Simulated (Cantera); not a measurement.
What does this Cantera script print?

```python
import numpy as np
import cantera as ct

gas_names = """
    O2 S2
""".split()
cond_names = """
    Fe(a) FeO(s) FeS(c) FeSO4(s) FeS2(s) Fe2O3(s) Fe2S3O12(s) Fe3O4(s)
""".split()


def load(file, names, dense=False):
    # The tables refer to 1 bar. Condensed volumes are neglected.
    table = {s.name: s for s in ct.Species.list_from_file(file)}
    out = []
    for n in names:
        d = dict(table[n].input_data)
        d["thermo"] = dict(d["thermo"], **{"reference-pressure": 1e5})
        if dense:
            d["equation-of-state"] = {"model": "constant-volume", "density": "1e6 g/cm^3"}
        out.append(ct.Species.from_dict(d))
    return out


species = {s.name: s for s in load("nasa_gas.yaml", gas_names) + load("nasa_condensed.yaml", cond_names)}
T = 925
g = {n: (s.thermo.h(T) - T * s.thermo.s(T)) / (ct.gas_constant * T * np.log(10)) for n, s in species.items()}
valid = cond_names  # the entries whose range holds T


def stable(la, lb):
    # potentials (over RT ln 10) of the two non-metals from log10 p(O2) and log10 p(S2) in bar
    mu = {}
    mu["O"] = (g["O2"] + la) / 2
    mu["S"] = (g["S2"] + lb) / 2
    cost = {}
    for n in valid:
        c = species[n].composition
        cost[n] = (g[n] - sum(c.get(e, 0) * m for e, m in mu.items())) / c["Fe"]
    return min(cost, key=cost.get)


results = []
for lb in [0, -1.9, -3.8, -5.7, -7.6, -9.5, -11.4, -13.3, -15.2, -17.1, -19]:
    row = [stable(la, lb) for la in [-40, -37.6, -35.3, -32.9, -30.6, -28.2, -25.9, -23.5, -21.2, -18.8, -16.5, -14.1, -11.8, -9.4, -7.1, -4.7, -2.4, 0]]
    results.append(row)
    print(f"{lb:6.1f}  " + " ".join(f"{valid.index(n):x}" for n in row))
print("key: " + ", ".join(f"{i:x} {n}" for i, n in enumerate(valid)))
```

Output:

```
   0.0  4 4 4 4 4 4 4 4 4 4 4 4 3 6 6 6 6 6
  -1.9  2 2 2 2 2 2 2 2 2 2 2 7 3 6 6 6 6 6
  -3.8  2 2 2 2 2 2 2 2 2 2 7 7 3 3 6 6 6 6
  -5.7  2 2 2 2 2 2 2 2 2 2 7 7 5 3 6 6 6 6
  -7.6  2 2 2 2 2 2 2 2 2 7 7 7 5 3 6 6 6 6
  -9.5  2 2 2 2 2 2 2 2 1 7 7 7 5 3 6 6 6 6
 -11.4  2 2 2 2 2 2 2 1 1 7 7 7 5 3 6 6 6 6
 -13.3  0 0 0 0 0 0 0 1 1 7 7 7 5 5 3 6 6 6
 -15.2  0 0 0 0 0 0 0 1 1 7 7 7 5 5 3 6 6 6
 -17.1  0 0 0 0 0 0 0 1 1 7 7 7 5 5 3 6 6 6
 -19.0  0 0 0 0 0 0 0 1 1 7 7 7 5 5 5 6 6 6
key: 0 Fe(a), 1 FeO(s), 2 FeS(c), 3 FeSO4(s), 4 FeS2(s), 5 Fe2O3(s), 6 Fe2S3O12(s), 7 Fe3O4(s)
```

Standard-state values (1 bar) from the NASA 1993 polynomials, evaluated with Cantera. FeO, FeS: taken at fixed stoichiometry. Part of the grid cannot be reached: there another gas would pass 10 bar, or a non-metal would condense.
